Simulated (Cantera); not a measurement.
**Stirred combustor or abatement burner**

A perfectly stirred reactor is fed with 4.70 % C2H6, 20.1 % O2, 75.2 % N2, at 13.0 bar; it is adiabatic with a 650 K inlet, and is followed from long to short residence time, starting on the burning branch (τ in s: 0.083, 0.043, 0.022, 0.012, 0.0059, 0.0031, 0.0016, 0.00082, 0.00042, 0.00022, 0.00011, 5.8e-05).

Computed with Cantera and GRI-Mech 3.0 (53 species, 325 reactions). The pressure lies above the range GRI-Mech 3.0 was tuned for (to about 10 atm).

| τ (s) | T (K) | x C2H6 | x O2 | x H2 | x H | x HO2 | x CO | x O |
|---|---|---|---|---|---|---|---|---|
| 0.083 | 2321 | 2.93e-8 | 0.0332 | 0.000492 | 6.75e-5 | 4.82e-6 | 0.00185 | 0.000287 |
| 0.043 | 2322 | 5.60e-8 | 0.0336 | 0.000497 | 6.89e-5 | 4.91e-6 | 0.00188 | 0.000293 |
| 0.022 | 2324 | 1.08e-7 | 0.0340 | 0.000508 | 7.13e-5 | 5.02e-6 | 0.00194 | 0.000302 |
| 0.012 | 2325 | 1.95e-7 | 0.0345 | 0.000524 | 7.48e-5 | 5.15e-6 | 0.00202 | 0.000313 |
| 0.0059 | 2324 | 3.91e-7 | 0.0350 | 0.000557 | 8.19e-5 | 5.37e-6 | 0.00219 | 0.000331 |
| 0.0031 | 2322 | 7.29e-7 | 0.0353 | 0.000613 | 9.36e-5 | 5.67e-6 | 0.00248 | 0.000358 |
| 0.0016 | 2317 | 1.38e-6 | 0.0358 | 0.000712 | 0.000116 | 6.19e-6 | 0.00298 | 0.000405 |
| 0.00082 | 2309 | 2.58e-6 | 0.0363 | 0.000882 | 0.000157 | 7.14e-6 | 0.00384 | 0.000487 |
| 0.00042 | 2294 | 4.76e-6 | 0.0370 | 0.00115 | 0.000232 | 8.83e-6 | 0.00518 | 0.000618 |
| 0.00022 | 2274 | 8.50e-6 | 0.0380 | 0.00152 | 0.000355 | 1.16e-5 | 0.00706 | 0.000808 |
| 0.00011 | 2244 | 1.57e-5 | 0.0396 | 0.00207 | 0.000565 | 1.66e-5 | 0.00989 | 0.00108 |
| 5.8e-5 | 2206 | 2.80e-5 | 0.0417 | 0.00271 | 0.000847 | 2.41e-5 | 0.0134 | 0.00139 |
x: mole fraction; the columns are a selection and need not sum to one.
